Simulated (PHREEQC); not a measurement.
HCl is added in steps, without added water, to 1 kg of water holding 0.01 mol NaH2PO4, 5.3e-05 mol Na2CO3 and 0.017 mol NaCl, at 20 °C. O2 is buffered at 0.21 atm. CO2 from the air is kept out. Solids allowed: Halite, Nahcolite, Natron. Others were left out.

Base run: PHREEQC, ion-association model, wateq4f.dat. Each further column changes one thing. The table gives pH.

| HCl added (mol) | base | NaH2PO4 from 0.01 to 0.005 mol/kgw | Na2CO3 left out | no solid may form |
|---|---|---|---|---|
| 0 | 5.10 | 5.37 | 4.69 | 5.10 |
| 0.00102 | 3.39 | 3.27 | 3.35 | 3.39 |
| 0.00238 | 2.98 | 2.86 | 2.96 | 2.98 |
| 0.0034 | 2.81 | 2.69 | 2.80 | 2.81 |
| 0.00442 | 2.69 | 2.56 | 2.67 | 2.69 |
| 0.00578 | 2.55 | 2.44 | 2.54 | 2.55 |
| 0.0068 | 2.47 | 2.36 | 2.46 | 2.47 |

H3PO4, which wateq4f.dat lacks, is added to it with the constant of phreeqc.dat. Solids allowed in the column 'Na2CO3 left out': Halite.
